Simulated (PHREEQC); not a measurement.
PHREEQC input (ion-association model, wateq4f.dat):

```
SOLUTION 1
  temp 20
  units mmol/kgw
  pH 7 charge
  N(5) 10.9
  Ag 10.9
END
```

Output (species under 1e-08 mol/kgw left out):

```
Initial solution 1.

-----------------------------Solution composition------------------------------

	Elements           Molality       Moles

	Ag                1.090e-02   1.090e-02
	N(5)              1.090e-02   1.090e-02

----------------------------Description of solution----------------------------

                                       pH  =   6.901      Charge balance
                                       pe  =   4.000
                        Activity of water  =   1.000
                 Ionic strength (mol/kgw)  =   1.085e-02
                       Mass of water (kg)  =   1.000e+00
                 Total alkalinity (eq/kg)  =   3.400e-16
                       Temperature (°C)  =  20.00
                  Electrical balance (eq)  =  -7.313e-12
 Percent error, 100*(Cat-|An|)/(Cat+|An|)  =  -0.00
                               Iterations  =   3
                                  Total H  = 1.110124e+02
                                  Total O  = 5.553892e+01

----------------------------Distribution of species----------------------------

                                               Log       Log       Log    mole V
   Species          Molality    Activity  Molality  Activity     Gamma  cm³/mol

   H+              1.378e-07   1.255e-07    -6.861    -6.901    -0.040      0.00
   OH-             6.024e-08   5.406e-08    -7.220    -7.267    -0.047     (0)
   H2O             5.551e+01   9.996e-01     1.744    -0.000     0.000     18.05
Ag            1.090e-02
   Ag+             1.085e-02   9.759e-03    -1.965    -2.011    -0.046     (0)
   AgNO3           4.853e-05   4.865e-05    -4.314    -4.313     0.001     (0)
   AgOH            7.751e-08   7.770e-08    -7.111    -7.110     0.001     (0)
N(5)          1.090e-02
   NO3-            1.085e-02   9.721e-03    -1.965    -2.012    -0.048     (0)
   AgNO3           4.853e-05   4.865e-05    -4.314    -4.313     0.001     (0)

------------------------------Saturation indices-------------------------------

  Phase               SI** log IAP   log K(293 K,   1 atm)

  Ag2O             -2.93      9.78   12.71  Ag2O
  AgMetal           7.81     -6.01  -13.83  Ag
  H2(g)           -21.80    -24.93   -3.13  H2
  H2O(g)           -1.64     -0.00    1.64  H2O
  O2(g)           -41.31    -44.16   -2.85  O2

**For a gas, SI = log10(fugacity). Fugacity = pressure * phi / 1 atm.
  For ideal gases, phi = 1.
```

Precipitation was switched off in this run. Rows of some solids may be left out of the saturation table. The pe isn't typed and stays at its default of 4, so the indices of metals, sulfur and redox gases mean little.
